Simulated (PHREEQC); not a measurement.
Predominance of As at 10 °C: total As 2e-07 mol/kgw, C(4) 0.0018, in an inert sodium salt; pH is set by adding NaOH or an inert acid, and the ionic strength runs from 0.11 to 0.23 mol/kgw over the map. No CO2 enters from the air. The second axis is pe, inside the stability field of water, with full redox equilibrium; C(-4) is shut off. The run lets Arsenolite, As_native precipitate or redissolve, and no other solid.  Each point names the form that holds most of the As.

The numbers come from PHREEQC with the ion-association model, wateq4f.dat.

### Question
Which form predominates at each of these points? (1) pH 5, pe 14 (Eh 0.79 V); (2) pH 1, pe 11 (Eh 0.62 V); (3) pH 13, pe -2.5 (Eh -0.14 V); (4) pH 13, pe 0.5 (Eh 0.03 V); (5) pH 5, pe 12.5 (Eh 0.70 V); (6) pH 9, pe 11 (Eh 0.62 V).

### Answer
(1) H2AsO4-; (2) H3AsO4 (aq); (3) AsO4-3; (4) AsO4-3; (5) H2AsO4-; (6) HAsO4-2.

Phases and species missing from the database can't appear, and slow reactions may keep a real system off this map. Constants without temperature data keep their 25 °C values here.
